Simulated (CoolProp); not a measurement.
A single-stage vapour-compression cycle with the fluid: evaporating at 313.15 K (dew point), condensing at 369.15 K (bubble point), superheat 10 K, subcooling 0 K, compressor efficiency 0.6, no pressure losses. The same conditions are run with several fluids, on thermodynamics alone (safety and materials aside).

Model: reference Helmholtz-energy equation of state of each fluid (R1234ze(E): Thol 2016; propyne: Polt 1992; 1,2-dichloroethane: Thol 2015; isobutene: Lemmon 2005; R141b: Lemmon 2006; isopentane: Lemmon 2006), in CoolProp. The equations of Platzer and Polt are older, rougher fits.

```json
[
 {"fluid": "R1234ze(E)", "cooling COP": "1.80", "pressure ratio": "(withheld)", "discharge temperature (K)": "388.4", "refrigerating effect (kJ/kg)": "73.3", "volumetric capacity (kJ/m³)": "2810"},
 {"fluid": "propyne", "cooling COP": "2.35", "pressure ratio": "3.52", "discharge temperature (K)": "413.1", "refrigerating effect (kJ/kg)": "297", "volumetric capacity (kJ/m³)": "4470"},
 {"fluid": "1,2-dichloroethane", "cooling COP": "2.91", "pressure ratio": "7.14", "discharge temperature (K)": "(withheld)", "refrigerating effect (kJ/kg)": "280", "volumetric capacity (kJ/m³)": "215"},
 {"fluid": "isobutene", "cooling COP": "2.32", "pressure ratio": "3.61", "discharge temperature (K)": "387.9", "refrigerating effect (kJ/kg)": "209", "volumetric capacity (kJ/m³)": "(withheld)"},
 {"fluid": "R141b", "cooling COP": "2.69", "pressure ratio": "4.66", "discharge temperature (K)": "399.6", "refrigerating effect (kJ/kg)": "158", "volumetric capacity (kJ/m³)": "955"},
 {"fluid": "isopentane", "cooling COP": "2.43", "pressure ratio": "4.37", "discharge temperature (K)": "376.9", "refrigerating effect (kJ/kg)": "210", "volumetric capacity (kJ/m³)": "901"}
]
```

Question: What belongs in the gaps?

Answer: 
- R1234ze(E), pressure ratio: 3.65
- 1,2-dichloroethane, discharge temperature (K): 432.1
- isobutene, volumetric capacity (kJ/m³): 2290
